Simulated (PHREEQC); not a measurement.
0.18 g of hydrous ferric oxide (600 m²/g; 0.2 weak and 0.005 strong sites per Fe, Dzombak-Morel constants, diffuse double layer) in 1 kg of water with 0.005 mol/kgw of an inert sodium salt and 0.052 mmol/kgw CaCl2 and 0.0046 mmol/kgw CdCl2, at 25 °C; the pH is set by adding NaOH or the inert anion's acid. Oxygen alone is held at its pressure in air (log pO2 = -0.68). The system is closed to CO2. Nothing may precipitate in this run.

All values are PHREEQC results (ion-association model, wateq4f.dat), not measurements.

```
pH     Ca sorbed (%)  Cd sorbed (%)  surface charge σ (C/m²)  surface potential ψ (mV)
-----  -------------  -------------  -----------------------  ------------------------
3                0.0            0.0                    0.304                       214
3.67             0.0            0.0                    0.224                       202
4.33             0.0            0.0                    0.149                       183
5                0.0            0.3                    0.091                       158
5.67             0.0            4.7                    0.052                       129
6.33             0.0           39.9                    0.028                        98
7                0.3           89.8                    0.013                        63
7.67             3.3           99.2                    0.005                        27
8.33            17.0           99.8                   -0.001                        -8
9               61.7          100.0                   -0.007                       -38
9.67            95.5          100.0                   -0.015                       -69
10.33           99.7          100.0                   -0.031                      -103
11             100.0          100.0                   -0.062                      -133
```

The oxide is taken as insoluble; below pH 4 it would dissolve.
